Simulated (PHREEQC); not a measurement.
Predominance of As at 10 °C: total As 7e-07 mol/kgw, C(4) 0.041, in an inert sodium salt; pH is set by adding NaOH or an inert acid, and the ionic strength runs from 0.13 to 0.26 mol/kgw over the map. No CO2 enters from the air. The second axis is pe, inside the stability field of water, with full redox equilibrium; C(-4) is shut off. Solids allowed: Arsenolite, As_native. Others were left out.  Each point names the form that holds most of the As.

Model: ion-association model, wateq4f.dat, run in PHREEQC.

### Question
Which form predominates at each of these points? (1) pH 9, pe 11 (Eh 0.62 V); (2) pH 1, pe 11 (Eh 0.62 V); (3) pH 8, pe 2 (Eh 0.11 V); (4) pH 5, pe -1 (Eh -0.06 V); (5) pH 13, pe -7 (Eh -0.39 V).

### Answer
(1) HAsO4-2; (2) H3AsO4 (aq); (3) HAsO4-2; (4) H3AsO3 (aq); (5) AsO4-3.

Phases and species missing from the database can't appear, and slow reactions may keep a real system off this map. Away from 25 °C the constants follow the database's enthalpies or fits; those with neither stay at their 25 °C values.
